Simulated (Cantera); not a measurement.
A freely propagating, adiabatic, planar premixed flame of CH4 : C2H6 : O2 : N2 = 1 : 0.14 : 2.71 : 10.2 (molar parts), unburnt at 723 K and 1280 Torr; mixture-averaged transport, grid criteria slope 0.08 and curve 0.16, no radiation.

Cantera simulation using GRI-Mech 3.0 (53 species, 325 reactions); the numbers are that mechanism's predictions, not measurements. Burning velocities carry a grid error of a few per cent, more on coarse grids.

### Question
Predict: laminar burning velocity; thermal thickness; peak x(H2O2); peak x(CH2O).

### Answer
```
Item                        Result
------------------------  --------
laminar burning velocity  164 cm/s
thermal thickness         0.193 mm
peak x(H2O2)               2.86e-5
peak x(CH2O)               0.00146
```
